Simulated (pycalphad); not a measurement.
An equivalent pycalphad script:

```python
from pycalphad import Database, equilibrium, calculate, variables as v
import numpy as np
db = Database('COST507.tdb')
comps = ['HF', 'B', 'VA']
phases = ['B2M', 'BCC_A2', 'BETA_RHOMBO_B', 'BM', 'HCP_A3', 'LIQUID']
eq = equilibrium(db, comps, phases, {v.X('B'): 0.0347, v.T: np.arange(3400, 499, -50), v.P: 101325, v.N: 1}, output=['HM', 'SM'])
```

All values are pycalphad results on the COST 507 light-alloy database (1999) (1 atm), not direct measurements. The database dates from 1999; later assessments differ in places, in temperatures and in the compounds included. Amounts are mole fractions of atoms. Kinetics are ignored, which matters at the lower temperatures.

Results at three of the temperatures:

```
T = 2050.00 K, P = 101325 Pa, N = 1 mol of atoms
G = -154471 J/mol, H = 51921 J/mol, S = 100.68 J/(mol K)  (SER reference)
chemical potentials (J/mol): Hf -152627, B -205762
phase             fraction      x(Hf)       x(B)
HCP_A3              0.9580     0.9857     0.0143
BM                  0.0420     0.5000     0.5000
```

```
T = 1850.00 K, P = 101325 Pa, N = 1 mol of atoms
G = -134745 J/mol, H = 43860 J/mol, S = 96.54 J/(mol K)  (SER reference)
chemical potentials (J/mol): Hf -132492, B -197424
phase             fraction      x(Hf)       x(B)
HCP_A3              0.9482     0.9907     0.0093
BM                  0.0518     0.5000     0.5000
```

```
T = 800.00 K, P = 101325 Pa, N = 1 mol of atoms
G = -46766 J/mol, H = 8083 J/mol, S = 68.56 J/(mol K)  (SER reference)
chemical potentials (J/mol): Hf -42507, B -165246
phase             fraction      x(Hf)       x(B)
HCP_A3              0.9306     1.0000   2.35e-05
BM                  0.0694     0.5000     0.5000
```

Changes of the phase set, refined by bisection:

| T (K) | phases above | phases below |
|---|---|---|
| 2442.9 | LIQUID | BCC_A2 + LIQUID |
| 2153.7 | BCC_A2 + LIQUID | BCC_A2 + BM |
| 2063.8 | BCC_A2 + BM | BM + HCP_A3 |

Database names, with the compositions (at.%) that they take in these runs: BM: Hf 50 B 50. BCC_A2 is bcc; HCP_A3 is hcp.
